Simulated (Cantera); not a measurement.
A perfectly stirred reactor is fed with 5.00 % C2H4, 20.0 % O2, 75.0 % N2, equivalence ratio 0.75, at 0.987 atm; it is adiabatic with a 375 K inlet, and is followed from long to short residence time, starting on the burning branch (τ in s: 0.042, 0.018, 0.0077, 0.0033, 0.0014, 0.00059, 0.00025, 0.00011, 4.5e-05).

Detailed kinetics in Cantera: GRI-Mech 3.0 (53 species, 325 reactions). GRI-Mech 3.0 was tuned for natural gas; its chemistry of ethylene as a main component is partial and can be far from experiment.

Predict: blow-out, bracketed by the residence times tried; x(C2H4) at τ = 42.0 ms; x(O2) at τ = 42.0 ms; x(H2) at τ = 42.0 ms; x(CO2) at τ = 42.0 ms; x(H) at τ = 42.0 ms; x(C2H4) at τ = 1.40 ms; x(O2) at τ = 1.40 ms; x(H2) at τ = 1.40 ms; x(CO2) at τ = 1.40 ms; x(H) at τ = 1.40 ms.


| Quantity | Value |
|---|---|
| blow-out, bracketed by the residence times tried | burning at 0.110 ms, out at 45.0 µs |
| x(C2H4) at τ = 42.0 ms | 3.59e-6 |
| x(O2) at τ = 42.0 ms | 0.0504 |
| x(H2) at τ = 42.0 ms | 0.000694 |
| x(CO2) at τ = 42.0 ms | 0.0960 |
| x(H) at τ = 42.0 ms | 0.000217 |
| x(C2H4) at τ = 1.40 ms | 3.44e-5 |
| x(O2) at τ = 1.40 ms | 0.0555 |
| x(H2) at τ = 1.40 ms | 0.00324 |
| x(CO2) at τ = 1.40 ms | 0.0828 |
| x(H) at τ = 1.40 ms | 0.00267 |
